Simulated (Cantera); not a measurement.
Input (Python, Cantera) and output of one run.

```python
import numpy as np
import cantera as ct

gas_names = """

""".split()
cond_names = """
    TiO(a) TiO(b) TiO(L) TiCL4(L) Ti2O3(a) Ti2O3(b) Ti2O3(L) TiCL3(s)
""".split()


# ... load() reads the species with a 1 bar reference pressure and builds the phases ...
species = {s.name: s for s in load("nasa_gas.yaml", gas_names) + load("nasa_condensed.yaml", cond_names)}
# Each term lists the table entries of one substance; the one whose range holds T is used.
reactions = {
    '3 TiO + 3 TiCl4 = Ti2O3 + 4 TiCl3':
        [(-3, ['TiO(a)', 'TiO(b)', 'TiO(L)']), (-3, ['TiCL4(L)']), (1, ['Ti2O3(a)', 'Ti2O3(b)', 'Ti2O3(L)']), (4, ['TiCL3(s)'])],
}


def pick(names, T):
    return next(species[n] for n in names if species[n].thermo.min_temp <= T <= species[n].thermo.max_temp)


results = []
for label, terms in reactions.items():
    print(label)
    print("     T/K   dH/kJ  dS/(J/K)   dG/kJ   log10 K")
    for T in [373, 398, 423, 448, 473, 498, 523, 548]:
        used = [(nu, pick(names, T)) for nu, names in terms]
        dH = sum(nu * s.thermo.h(T) for nu, s in used) / 1e6
        dS = sum(nu * s.thermo.s(T) for nu, s in used) / 1e3
        dG = dH - T * dS / 1e3
        logK = -dG * 1e6 / (ct.gas_constant * T * np.log(10))
        results.append((label, T, dH, dS, dG, logK, [s.name for _, s in used]))
        print(f"{T:8g} {dH:8.1f} {dS:8.1f} {dG:8.1f} {logK:8.2f}")
```

It prints:

```
3 TiO + 3 TiCl4 = Ti2O3 + 4 TiCl3
     T/K   dH/kJ  dS/(J/K)   dG/kJ   log10 K
     373   -372.4   -240.5   -282.7    39.59
     398   -374.0   -244.5   -276.7    36.31
     423   -375.4   -248.0   -270.5    33.40
     448   -376.7   -250.9   -264.3    30.81
     473   -376.7   -251.0   -258.0    28.49
     498   -378.0   -253.7   -251.7    26.40
     523   -379.4   -256.4   -245.3    24.50
     548   -380.7   -258.8   -238.9    22.77
```

Standard-state values (1 bar) from the NASA 1993 polynomials, evaluated with Cantera. TiO: taken at fixed stoichiometry. Condensed species are held in their standard states even where they would react or evaporate.
